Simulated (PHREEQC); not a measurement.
0.2 mol of Quartz (SiO2) is brought to equilibrium with 1 kg of water, with rising amounts of FeCl2, at 50 °C. No oxygen is let in. CO2 from the air is kept out. The run lets Quartz precipitate or redissolve, and no other solid.

Base run: PHREEQC, ion-association model, wateq4f.dat. Each further column changes one thing. The table gives pH.

```json
[
 {"FeCl2 added (mol)": "0", "base": "6.45", "temperature from 50 to 5 °C": "7.14", "temperature from 50 to 65 °C": "6.28"},
 {"FeCl2 added (mol)": "0.00208", "base": "5.78", "temperature from 50 to 5 °C": "6.49", "temperature from 50 to 65 °C": "5.58"},
 {"FeCl2 added (mol)": "0.00417", "base": "5.66", "temperature from 50 to 5 °C": "6.37", "temperature from 50 to 65 °C": "5.46"},
 {"FeCl2 added (mol)": "0.00625", "base": "5.59", "temperature from 50 to 5 °C": "6.30", "temperature from 50 to 65 °C": "5.39"},
 {"FeCl2 added (mol)": "0.00833", "base": "5.54", "temperature from 50 to 5 °C": "6.25", "temperature from 50 to 65 °C": "5.34"},
 {"FeCl2 added (mol)": "0.0104", "base": "5.50", "temperature from 50 to 5 °C": "6.21", "temperature from 50 to 65 °C": "5.31"},
 {"FeCl2 added (mol)": "0.0125", "base": "5.47", "temperature from 50 to 5 °C": "6.18", "temperature from 50 to 65 °C": "5.28"},
 {"FeCl2 added (mol)": "0.0146", "base": "5.45", "temperature from 50 to 5 °C": "6.16", "temperature from 50 to 65 °C": "5.25"},
 {"FeCl2 added (mol)": "0.0167", "base": "5.42", "temperature from 50 to 5 °C": "6.14", "temperature from 50 to 65 °C": "5.23"},
 {"FeCl2 added (mol)": "0.0187", "base": "5.41", "temperature from 50 to 5 °C": "6.12", "temperature from 50 to 65 °C": "5.21"},
 {"FeCl2 added (mol)": "0.0208", "base": "5.39", "temperature from 50 to 5 °C": "6.10", "temperature from 50 to 65 °C": "5.20"},
 {"FeCl2 added (mol)": "0.0229", "base": "5.37", "temperature from 50 to 5 °C": "6.08", "temperature from 50 to 65 °C": "5.18"},
 {"FeCl2 added (mol)": "0.025", "base": "5.36", "temperature from 50 to 5 °C": "6.07", "temperature from 50 to 65 °C": "5.17"}
]
```

Constants without temperature data keep their 25 °C values here.
